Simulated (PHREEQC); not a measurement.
Part of a PHREEQC output (ion-association model, wateq4f.dat) (species under 1e-09 mol/kgw left out):

```
Initial solution 1.

-----------------------------Solution composition------------------------------

	Elements           Molality       Moles

	Cl                3.600e-01   3.600e-01
	Fe(3)             1.200e-01   1.200e-01
	Na                2.816e-02   2.816e-02
	P                 1.600e-04   1.600e-04
	Se(6)             1.400e-02   1.400e-02

----------------------------Description of solution----------------------------

                                       pH  =   1.890      Charge balance
                                       pe  =   4.000
                        Activity of water  =   0.992
                 Ionic strength (mol/kgw)  =   4.964e-01
                       Mass of water (kg)  =   1.000e+00
                 Total alkalinity (eq/kg)  =  -2.400e-01
                       Temperature (°C)  =  25.00
                  Electrical balance (eq)  =  -1.513e-10
 Percent error, 100*(Cat-|An|)/(Cat+|An|)  =  -0.00
                               Iterations  =  13
                                  Total H  = 1.110517e+02
                                  Total O  = 5.558234e+01

----------------------------Distribution of species----------------------------

                                               Log       Log       Log    mole V
   Species          Molality    Activity  Molality  Activity     Gamma  cm³/mol

   H+              1.684e-02   1.288e-02    -1.774    -1.890    -0.117      0.00
   H2O             5.551e+01   9.924e-01     1.744    -0.003     0.000     18.07
Cl            3.600e-01
   Cl-             2.722e-01   1.753e-01    -0.565    -0.756    -0.191     (0)
   FeCl+2          5.980e-02   1.289e-02    -1.223    -1.890    -0.666     (0)
   FeCl2+          1.377e-02   1.010e-02    -1.861    -1.996    -0.135     (0)
   FeCl3           1.579e-04   1.770e-04    -3.802    -3.752     0.050     (0)
Fe(3)         1.200e-01
   FeCl+2          5.980e-02   1.289e-02    -1.223    -1.890    -0.666     (0)
   Fe+3            2.727e-02   2.436e-03    -1.564    -2.613    -1.049     (0)
   FeCl2+          1.377e-02   1.010e-02    -1.861    -1.996    -0.135     (0)
   Fe2(OH)2+4      5.684e-03   3.953e-05    -2.245    -4.403    -2.158     (0)
   FeOH+2          5.620e-03   1.212e-03    -2.250    -2.917    -0.666     (0)
   Fe3(OH)4+5      6.007e-04   2.554e-07    -3.221    -6.593    -3.371     (0)
   FeH2PO4+2       1.598e-04   3.671e-05    -3.796    -4.435    -0.639     (0)
   FeCl3           1.579e-04   1.770e-04    -3.802    -3.752     0.050     (0)
   Fe(OH)2+        4.467e-05   3.092e-05    -4.350    -4.510    -0.160     (0)
Na            2.816e-02
   Na+             2.816e-02   1.996e-02    -1.550    -1.700    -0.149     (0)
P             1.600e-04
   FeH2PO4+2       1.598e-04   3.671e-05    -3.796    -4.435    -0.639     (0)
   H3PO4           9.470e-08   1.062e-07    -7.024    -6.974     0.050     (0)
   H2PO4-          8.088e-08   5.599e-08    -7.092    -7.252    -0.160     (0)
Se(6)         1.400e-02
   SeO4-2          1.136e-02   3.282e-03    -1.944    -2.484    -0.539     (0)
   HSeO4-          2.636e-03   1.932e-03    -2.579    -2.714    -0.135     (0)

------------------------------Saturation indices-------------------------------

  Phase               SI** log IAP   log K(298 K,   1 atm)

  Fe(OH)2.7Cl.3     5.29      2.25   -3.04  Fe(OH)2.7Cl0.3
  Fe(OH)3(a)       -1.84      3.05    4.89  Fe(OH)3
  Goethite          4.05      3.05   -1.00  FeOOH
  H2(g)           -11.78    -14.93   -3.15  H2
  H2O(g)           -1.51     -0.00    1.51  H2O
  Halite           -4.04     -2.46    1.58  NaCl
  Hematite         10.11      6.10   -4.01  Fe2O3
  Maghemite        -0.28      6.10    6.39  Fe2O3
  O2(g)           -59.63    -62.53   -2.89  O2
  Strengite         0.76    -25.64  -26.40  FePO4:2H2O

**For a gas, SI = log10(fugacity). Fugacity = pressure * phi / 1 atm.
  For ideal gases, phi = 1.
```

What share of the Cl does its main species hold, and what mean charge does dissolved Cl carry?

Cl- holds 76 % of the Cl; over all its species the charge per Cl is -0.39.

Precipitation was switched off in this run. The solution is supersaturated, for example in Strengite, Hematite (slow to form), so a real one may precipitate; this is no full list. Complexes and solids missing from the database can't appear. H3PO4, which wateq4f.dat lacks, is added to it with the constant of phreeqc.dat. Rows of some solids may be left out of the saturation table. The pe isn't typed and stays at its default of 4, so the indices of metals, sulfur and redox gases mean little.
